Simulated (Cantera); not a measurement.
Input (Python, Cantera) and output of one run.

```python
import numpy as np
import cantera as ct

gas_names = """
    C CCL CCL2 CCL3 CCL4 CH CHCL CHCL3 CH2 CH2CL2 CH3 CH3CL CH4 C2 C2CL2 C2CL4 C2CL6 C2H C2HCL
    C2H2,acetylene C2H2,vinylidene C2H3,vinyl C2H4 C2H5 C2H6 C3 C3H3,propargyl C3H4,allene C3H4,propyne
    C3H4,cyclo- C3H5,allyl C3H6,propylene C3H6,cyclo- C3H7,n-propyl C3H7,i-propyl C3H8 C4 C4H2
    C4H4,1,3-cyclo- C4H6,butadiene C4H6,2-butyne C4H6,cyclo- C4H8,1-butene C4H8,cis2-buten
    C4H8,tr2-butene C4H8,isobutene C4H8,cyclo- C4H9,n-butyl C4H9,i-butyl C4H9,s-butyl C4H9,t-butyl
    C4H10,isobutane C4H10,n-butane C5 C5H6,1,3cyclo- C5H8,cyclo- C5H10,1-pentene C5H10,cyclo-
    C5H11,pentyl C5H11,t-pentyl C5H12,n-pentane C5H12,i-pentane CH3C(CH3)2CH3 C6H2 C6H5,phenyl C6H6
    C6H10,cyclo- C6H12,1-hexene C6H12,cyclo- C6H13,n-hexyl C7H7,benzyl C7H8 C7H14,1-heptene
    C7H15,n-heptyl C7H16,n-heptane C8H8,styrene C8H10,ethylbenz C8H16,1-octene C8H17,n-octyl
    C8H18,isooctane C8H18,n-octane C9H19,n-nonyl C10H8,naphthale C10H21,n-decyl C12H9,o-bipheny
    C12H10,bipheny CL CL2 H HCL H2
""".split()
cond_names = """
    C(gr) C6H6(L) C7H8(L) C8H18(L),n-octa
""".split()


def load(file, names, dense=False):
    # The tables refer to 1 bar. Condensed volumes are neglected.
    table = {s.name: s for s in ct.Species.list_from_file(file)}
    out = []
    for n in names:
        d = dict(table[n].input_data)
        d["thermo"] = dict(d["thermo"], **{"reference-pressure": 1e5})
        if dense:
            d["equation-of-state"] = {"model": "constant-volume", "density": "1e6 g/cm^3"}
        out.append(ct.Species.from_dict(d))
    return out


gas = ct.Solution(thermo="ideal-gas", species=load("nasa_gas.yaml", gas_names))
cond = {s.name: ct.Solution(thermo="fixed-stoichiometry", species=[s], name=s.name)
        for s in load("nasa_condensed.yaml", cond_names, dense=True)}
atoms = {
    'CH3Cl': {'C': 1, 'H': 3, 'CL': 1},
    'H2': {'H': 2},
}
top_T = {'C(gr)': 4500}  # K; cautious upper limits of use, not melting points


def equilibrate(T, P, feed):
    n = {}
    for name, mol in feed.items():
        for a, k in atoms[name].items():
            n[a] = n.get(a, 0.0) + k * mol
    gas.TPX = T, P, n
    mass = sum(n.values()) * gas.mean_molecular_weight
    gas.equilibrate("TP")
    valid = [c for c in cond.values() if c.min_temp <= T <= top_T.get(c.name, c.max_temp)]
    mix = ct.Mixture([(gas, mass / gas.mean_molecular_weight)] + [(c, 0.0) for c in valid])
    mix.T, mix.P = T, P
    mix.equilibrate("TP", solver="vcs", rtol=1e-11, max_steps=5000)
    return mix


results = []
feed = {'CH3Cl': 1, 'H2': 0.6}  # mol
P = 100000  # Pa
for T in [2475, 2550, 2625, 2700, 2775, 2850, 2925, 3000, 3075]:
    mix = equilibrate(T, P, feed)
    results.append((T, P, feed, dict(zip(mix.species_names, mix.species_moles))))

top = {s: max(r[3][s] / sum(r[3][g] for g in gas_names) for r in results) for s in gas_names}
cols = sorted((s for s in top if top[s] > 0.0001), key=lambda s: -top[s])[:7]
seen = [c for c in cond_names if any(r[3].get(c, 0) > 1e-12 for r in results)]
print("log10 of partial pressures in bar; condensed amounts in mol")
print(f"{'T/K':>10s}" + "".join(f"{s[:9]:>10s}" for s in cols + seen))
for T, P, feed, n in results:
    ng = sum(n[g] for g in gas_names)
    print(f"{T:10.4g}" + "".join(f"{np.log10(max(n[s] / ng * P / 1e5, 1e-99)):10.3f}" for s in cols)
          + "".join(f"{n.get(c, 0):10.4g}" for c in seen))
```

It prints:

```
log10 of partial pressures in bar; condensed amounts in mol
       T/K        H2       HCL         H        CL C2H2,acet       C2H      C4H2     C(gr)
      2475    -0.224    -0.429    -1.760    -2.115    -2.236    -4.939    -4.633    0.9686
      2550    -0.229    -0.435    -1.621    -1.979    -2.105    -4.595    -4.365    0.9573
      2625    -0.236    -0.442    -1.490    -1.851    -1.984    -4.273    -4.114    0.9428
      2700    -0.244    -0.451    -1.367    -1.732    -1.871    -3.969    -3.880    0.9246
      2775    -0.254    -0.462    -1.253    -1.621    -1.767    -3.683    -3.662    0.9022
      2850    -0.267    -0.476    -1.145    -1.517    -1.672    -3.414    -3.458    0.8748
      2925    -0.282    -0.493    -1.045    -1.421    -1.585    -3.161    -3.268    0.8415
      3000    -0.300    -0.513    -0.952    -1.331    -1.507    -2.923    -3.092    0.8011
      3075    -0.323    -0.538    -0.865    -1.249    -1.437    -2.699    -2.930    0.7518
```

Equilibrium computed with Cantera from the NASA thermochemical tables; the gas is ideal and each condensed phase is pure.
